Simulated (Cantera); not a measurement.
Mixture: 3.84 % C₂H₄, 20.2 % O₂, 76.0 % N₂, equivalence ratio 0.57, at 750 Torr, adiabatic and at constant pressure. Ignition delay is the time to a rise of 400 K.

Model: GRI-Mech 3.0 (53 species, 325 reactions), integrated in Cantera. GRI-Mech 3.0 was tuned for natural gas; its chemistry of ethylene as a main component is partial and can be far from experiment. Where the delays flatten at high temperature, the 400 K rule measures the pace of heat release, not the induction time.

**Question.** Predict: delay at 1200 K; delay at 1400 K; delay at 1600 K; delay at 1800 K; delay at 2000 K; apparent activation energy between 1900 and 2100 K.

**Answer.** 
- delay at 1200 K: 0.356 ms
- delay at 1400 K: 63.4 µs
- delay at 1600 K: 27.6 µs
- delay at 1800 K: 15.2 µs
- delay at 2000 K: 9.38 µs
- apparent activation energy between 1900 and 2100 K: 74 kJ/mol
